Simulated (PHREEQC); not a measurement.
Synthetic water in mg/kgw, 25 °C, pH 5.86, pe 10.4:

```csv
constituent,mg/kgw
Na,0.264
K,0.0508
Ca,0.136
Mg,0.00927
Cl,0.277
S(6) as SO4,0.0802
Alkalinity as HCO3,0.67
Ni,0.033
O(0) (dissolved oxygen),0.0108
Ba,0.0466
Br,0.00397
Si as SiO2,0.00205
Pb,0.0107
```

Na is adjusted to close the charge balance.
Valence states are taken as typed.

Computed with PHREEQC (ion-association model, wateq4f.dat).

```csv
quantity,before,after
CO2 (mol/kgw),3.81e-5,8.46e-5
HCO3- (mol/kgw),1.24e-5,1.37e-5
Pb+2 (mol/kgw),5.01e-8,5.05e-8
NiCO3 (mol/kgw),1.69e-9,9.41e-10
NiHCO3+ (mol/kgw),9.31e-10,1.04e-9
PbOH+ (mol/kgw),6.95e-10,3.51e-10
SI of Barite (BaSO4),-2.60,-2.60
SI of Quartz (SiO2),-3.49,-3.49
```

Question: Which change was made?
A) temperature from 25 to 35 °C at the same typed pH
B) Ca from 0.136 to 0.272 mg/kgw
C) all concentrations times 4 at the same typed pH
D) pH from 5.86 to 5.56 at the same alkalinity

Answer: D, pH from 5.86 to 5.56 at the same alkalinity

This is a speciation only: nothing precipitates in the calculation.
